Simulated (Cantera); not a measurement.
An isothermal, constant-pressure homogeneous reactor starts with 20.0 % CH4, 79.8 % H2O, 0.239 % N2, at 2100 K and 100000 Pa.

Detailed kinetics in Cantera: GRI-Mech 3.0 (53 species, 325 reactions).

One state of this run: x CH4 = 5.93e-10; x H2O = 0.405; x CH2 = <1e-12; x CH2CO = <1e-12; x H2O2 = 5.56e-10; x HCO = 7.24e-8. x: mole fraction; the columns are a selection and need not sum to one.

Question: Which value of t (s) does it belong to?
A) 0.00782
B) 0.000239
C) 0.000100
D) 20.0

Answer: D, 20.0
